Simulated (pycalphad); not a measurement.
CALPHAD calculation (pycalphad, COST 507 light-alloy database (1999)), 1 atm. No gas phase is included, though pure Mn would boil below 2350 K. The data set is of 1999 and partly superseded. Diffusion is slow at the low end, where real alloys seldom reach equilibrium.

Problem. How does the equilibrium phase assembly of Si-3.8Mn (at.%) change on cooling from 2350 K to 500 K?

Solution. 
| T (K) | phases above | phases below |
|---|---|---|
| 1667.7 | liquid | diamond (Si) + liquid |
| 1417.1 | diamond (Si) + liquid | diamond (Si) + MN11SI19 |
Changes were sought between steps of 50 K, so a narrower field can be missed.

Database names, with the compositions (at.%) that they take in these runs: MN11SI19: Si 63 Mn 37.
